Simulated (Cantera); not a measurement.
An isothermal, constant-pressure homogeneous reactor starts with 45.3 % CH4, 54.3 % CO2, 0.403 % N2, at 1650 K and 5.03 atm.

Detailed kinetics in Cantera: GRI-Mech 3.0 (53 species, 325 reactions).

Predict: x(CH4) at 3.00 s; x(CO2) at 3.00 s; x(H) at 3.00 s; x(HCO) at 3.00 s.


- x(CH4) at 3.00 s: 0.0229 (gas-phase equilibrium 2.71e-5)
- x(CO2) at 3.00 s: 0.0267 (gas-phase equilibrium 0.0126)
- x(H) at 3.00 s: 2.50e-5 (gas-phase equilibrium 2.69e-5)
- x(HCO) at 3.00 s: 5.82e-8 (gas-phase equilibrium 6.53e-8)
